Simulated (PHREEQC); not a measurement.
PHREEQC input (ion-association model, phreeqc.dat):

```
SOLUTION 1
  temp 25
  units mol/kgw
  pH 7 charge
  C(4) 0.0061
  Na 0.6622
  F 0.65
END
```

Output:

```
Initial solution 1.

-----------------------------Solution composition------------------------------

	Elements           Molality       Moles

	C(4)              6.100e-03   6.100e-03
	F                 6.500e-01   6.500e-01
	Na                6.622e-01   6.622e-01

----------------------------Description of solution----------------------------

                                       pH  =  10.460      Charge balance
                                       pe  =   4.000
    Specific Conductance (µS/cm,  25°C)  = 42389
                        Density (g/cm³)  =   1.02504
                               Volume (L)  =   1.00283
                        Activity of water  =   0.979
                 Ionic strength (mol/kgw)  =   5.850e-01
                       Mass of water (kg)  =   1.000e+00
                 Total alkalinity (eq/kg)  =   1.220e-02
                       Total CO2 (mol/kg)  =   6.100e-03
                       Temperature (°C)  =  25.00
                  Electrical balance (eq)  =  -6.892e-14
 Percent error, 100*(Cat-|An|)/(Cat+|An|)  =  -0.00
                               Iterations  =   7
                                  Total H  = 1.110134e+02
                                  Total O  = 5.552498e+01

----------------------------Distribution of species----------------------------

                                               Log       Log       Log    mole V
   Species          Molality    Activity  Molality  Activity     Gamma  cm³/mol

   OH-             4.605e-04   2.855e-04    -3.337    -3.544    -0.208     -2.78
   H+              4.570e-11   3.470e-11   -10.340   -10.460    -0.120      0.00
   H2O             5.551e+01   9.789e-01     1.744    -0.009     0.000     18.07
C(4)          6.100e-03
   NaCO3-          3.928e-03   2.901e-03    -2.406    -2.537    -0.132      2.41
   CO3-2           1.712e-03   3.727e-04    -2.767    -3.429    -0.662     -2.23
   HCO3-           4.037e-04   2.758e-04    -3.394    -3.559    -0.166     26.72
   NaHCO3          5.666e-05   6.483e-05    -4.247    -4.188     0.058      1.80
   CO2             1.921e-08   2.198e-08    -7.716    -7.658     0.058     34.43
   (CO2)2          7.751e-18   8.868e-18   -17.111   -17.052     0.058     68.87
F             6.500e-01
   F-              5.750e-01   3.566e-01    -0.240    -0.448    -0.208     -0.63
   NaF             7.496e-02   8.577e-02    -1.125    -1.067     0.058      7.26
   HF2-            3.437e-08   2.539e-08    -7.464    -7.595    -0.132     22.75
   HF              1.622e-08   1.856e-08    -7.790    -7.732     0.058     12.50
H(0)          1.490e-32
   H2              7.450e-33   8.524e-33   -32.128   -32.069     0.058     28.61
Na            6.622e-01
   Na+             5.833e-01   4.180e-01    -0.234    -0.379    -0.145     -0.57
   NaF             7.496e-02   8.577e-02    -1.125    -1.067     0.058      7.26
   NaCO3-          3.928e-03   2.901e-03    -2.406    -2.537    -0.132      2.41
   NaHCO3          5.666e-05   6.483e-05    -4.247    -4.188     0.058      1.80
   NaOH            1.043e-14   1.194e-14   -13.982   -13.923     0.058     (0)
O(0)          9.610e-29
   O2              4.805e-29   5.498e-29   -28.318   -28.260     0.058     30.40

------------------------------Saturation indices-------------------------------

  Phase               SI** log IAP   log K(298 K,   1 atm)

  CO2(g)           -6.19     -7.66   -1.47  CO2
  H2(g)           -28.97    -32.07   -3.10  H2
  H2O(g)           -1.51     -0.01    1.50  H2O
  O2(g)           -25.37    -28.26   -2.89  O2

**For a gas, SI = log10(fugacity). Fugacity = pressure * phi / 1 atm.
  For ideal gases, phi = 1.
```

This is a speciation only: nothing precipitates in the calculation. Rows of some solids may be left out of the saturation table. The pe isn't typed and stays at its default of 4, so the indices of metals, sulfur and redox gases mean little.
